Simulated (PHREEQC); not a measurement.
PHREEQC input (ion-association model, wateq4f.dat):

```
SOLUTION 1
  temp 25
  units mmol/kgw
  pH 7 charge
  S(6) 16
  Na 18.6
  C(4) 1.3
  Cl 25
  Li 25
END
```

Output:

```
Initial solution 1.

-----------------------------Solution composition------------------------------

	Elements           Molality       Moles

	C(4)              1.300e-03   1.300e-03
	Cl                2.500e-02   2.500e-02
	Li                2.500e-02   2.500e-02
	Na                1.860e-02   1.860e-02
	S(6)              1.600e-02   1.600e-02

----------------------------Description of solution----------------------------

                                       pH  =   2.115      Charge balance
                                       pe  =   4.000
                        Activity of water  =   0.998
                 Ionic strength (mol/kgw)  =   6.254e-02
                       Mass of water (kg)  =   1.000e+00
                 Total alkalinity (eq/kg)  =  -1.340e-02
                       Total CO2 (mol/kg)  =   1.300e-03
                       Temperature (°C)  =  25.00
                  Electrical balance (eq)  =   3.469e-18
 Percent error, 100*(Cat-|An|)/(Cat+|An|)  =   0.00
                               Iterations  =   9
                                  Total H  = 1.110258e+02
                                  Total O  = 5.557282e+01

----------------------------Distribution of species----------------------------

                                               Log       Log       Log    mole V
   Species          Molality    Activity  Molality  Activity     Gamma  cm³/mol

   H+              9.093e-03   7.680e-03    -2.041    -2.115    -0.073      0.00
   OH-             1.635e-12   1.301e-12   -11.787   -11.886    -0.099     (0)
   H2O             5.551e+01   9.984e-01     1.744    -0.001     0.000     18.07
C(4)          1.300e-03
   CO2             1.300e-03   1.319e-03    -2.886    -2.880     0.006     (0)
   HCO3-           9.345e-08   7.625e-08    -7.029    -7.118    -0.088     (0)
   NaHCO3          6.227e-10   6.317e-10    -9.206    -9.199     0.006     (0)
   CO3-2           1.051e-15   4.656e-16   -14.979   -15.332    -0.353     (0)
   NaCO3-          1.565e-16   1.277e-16   -15.805   -15.894    -0.088     (0)
Cl            2.500e-02
   Cl-             2.500e-02   1.994e-02    -1.602    -1.700    -0.098     (0)
H(0)          8.232e-16
   H2              4.116e-16   4.176e-16   -15.386   -15.379     0.006     (0)
Li            2.500e-02
   Li+             2.450e-02   2.012e-02    -1.611    -1.696    -0.085     (0)
   LiSO4-          5.036e-04   4.089e-04    -3.298    -3.388    -0.090     (0)
Na            1.860e-02
   Na+             1.818e-02   1.473e-02    -1.740    -1.832    -0.091     (0)
   NaSO4-          4.213e-04   3.437e-04    -3.375    -3.464    -0.088     (0)
   NaHCO3          6.227e-10   6.317e-10    -9.206    -9.199     0.006     (0)
   NaCO3-          1.565e-16   1.277e-16   -15.805   -15.894    -0.088     (0)
O(0)          0.000e+00
   O2              0.000e+00   0.000e+00   -61.629   -61.623     0.006     (0)
S(6)          1.600e-02
   SO4-2           1.077e-02   4.656e-03    -1.968    -2.332    -0.364     (0)
   HSO4-           4.308e-03   3.476e-03    -2.366    -2.459    -0.093     (0)
   LiSO4-          5.036e-04   4.089e-04    -3.298    -3.388    -0.090     (0)
   NaSO4-          4.213e-04   3.437e-04    -3.375    -3.464    -0.088     (0)

------------------------------Saturation indices-------------------------------

  Phase               SI** log IAP   log K(298 K,   1 atm)

  CO2(g)           -1.41     -2.88   -1.47  CO2
  H2(g)           -12.23    -15.38   -3.15  H2
  H2O(g)           -1.51     -0.00    1.51  H2O
  Halite           -5.11     -3.53    1.58  NaCl
  Mirabilite       -4.89     -6.00   -1.11  Na2SO4:10H2O
  Nahcolite        -8.40     -8.95   -0.55  NaHCO3
  Natron          -17.69    -19.00   -1.31  Na2CO3:10H2O
  O2(g)           -58.73    -61.62   -2.89  O2
  Thenardite       -5.82     -6.00   -0.18  Na2SO4
  Thermonatrite   -19.12    -19.00    0.12  Na2CO3:H2O
  Trona           -27.15    -27.95   -0.80  NaHCO3:Na2CO3:2H2O

**For a gas, SI = log10(fugacity). Fugacity = pressure * phi / 1 atm.
  For ideal gases, phi = 1.
```

This is a speciation only: nothing precipitates in the calculation. Rows of some solids may be left out of the saturation table. The pe isn't typed and stays at its default of 4, so the indices of metals, sulfur and redox gases mean little.
